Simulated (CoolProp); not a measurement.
CF3OCH3 (HFE-143m) along the isobar 3.88 MPa: fugacity coefficient from the reference equation and from simpler models built on Tc = 104.8 °C, pc = 3.645 MPa, ω = 0.289; each cubic takes its own stable root.

Model: reference Helmholtz-energy equation of state, Akasaka 2012, in CoolProp.

```tsv
T (°C)	phase	reference	van der Waals	Redlich-Kwong	Soave-Redlich-Kwong	Peng-Robinson
56.75	liquid	0.2949	0.4581	0.3625	0.3139	0.3021
61.15	liquid	0.3204	0.4775	0.3869	0.3409	0.3281
65.55	liquid	0.3469	0.4970	0.4118	0.3689	0.3550
69.95	liquid	0.3744	0.5165	0.4371	0.3977	0.3828
74.35	liquid	0.4028	0.5360	0.4627	0.4273	0.4113
78.75	liquid	0.4319	0.5555	0.4884	0.4575	0.4405
83.15	liquid	0.4617	0.5749	0.5142	0.4882	0.4700
87.55	liquid	0.4920	0.5941	0.5399	0.5190	0.4999
91.85	liquid	0.5220	0.6127	0.5648	0.5492	0.5290
96.25	liquid	0.5528	0.6313	0.5899	0.5797	0.5586
100.65	liquid	0.5835	0.6494	0.6142	0.6094	0.5874
105.05	supercritical	0.6134	0.6669	0.6373	0.6376	0.6147
109.45	supercritical	0.6389	0.6830	0.6575	0.6611	0.6374
113.85	supercritical	0.6566	0.6959	0.6723	0.6779	0.6538
```
